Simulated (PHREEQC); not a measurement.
Predominance of Cd at 25 °C: total Cd 7e-06 mol/kgw, in an inert sodium salt; pH is set by adding NaOH or an inert acid, and the ionic strength runs from 0.0010 to 0.53 mol/kgw over the map. No CO2 enters from the air. The second axis is log10 of total C(4) in mol/kgw; Cd is present as Cd, under 0.21 atm of O2. Only these solids could form: Cd(OH)2, Otavite.  Each point names the form that holds most of the Cd.

The numbers come from PHREEQC with the ion-association model, wateq4f.dat.

At log total C(4) = -1.83, how does the predominant form change with pH (grid from 4 to 13, step 0.75)?

Cd+2 at pH 4 to 6.25; Otavite (solid) at pH 7 to 11.5; Cd(OH)2 (solid) at pH 12.25 to 13.

At log total C(4) = -6, how does the predominant form change with pH (grid from 4 to 13, step 0.75)?

Cd+2 at pH 4 to 9.25; Cd(OH)2 (solid) at pH 10 to 13.

Phases and species missing from the database can't appear, and slow reactions may keep a real system off this map.
